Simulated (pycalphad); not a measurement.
Si-Zr solution, phase LIQUID, at 2227 °C; mixing quantities and activities refer to the pure elements in the same phase at that temperature, stable or not. Over part of the range this solution is metastable.

Source of the numbers: pycalphad with the COST 507 light-alloy database (1999); pressure 1 atm. The database dates from 1999; later assessments differ in places, in temperatures and in the compounds included.

```tsv
x(Zr)	ΔH mix (kJ/mol)	ΔG mix (kJ/mol)	excess S (J/mol/K)	a(Si)	a(Zr)	stable as one phase?
0.02	-3.72	-4.25	-0.60	0.979	0.000101	yes
0.05	-9.02	-9.59	-1.42	0.945	0.000289	yes
0.1	-17.10	-17.44	-2.57	0.877	0.000738	yes
0.2	-30.40	-30.56	-4.10	0.702	0.00264	yes
0.3	-39.90	-40.68	-4.77	0.490	0.00776	yes
0.4	-45.60	-47.71	-4.75	0.285	0.0212	yes
0.5	-47.50	-51.35	-4.22	0.131	0.0546	no: LIQUID + SI4ZR5
0.6	-45.60	-51.20	-3.36	0.0451	0.130	no: LIQUID + SI4ZR5
0.7	-39.90	-46.78	-2.33	0.0109	0.278	yes
0.8	-30.40	-37.53	-1.31	0.00169	0.516	yes
0.9	-17.10	-22.67	-0.47	0.000135	0.801	yes
0.95	-9.02	-12.70	-0.18	2.32e-5	0.922	yes
0.98	-3.72	-5.62	-0.06	4.63e-6	0.975	yes
```
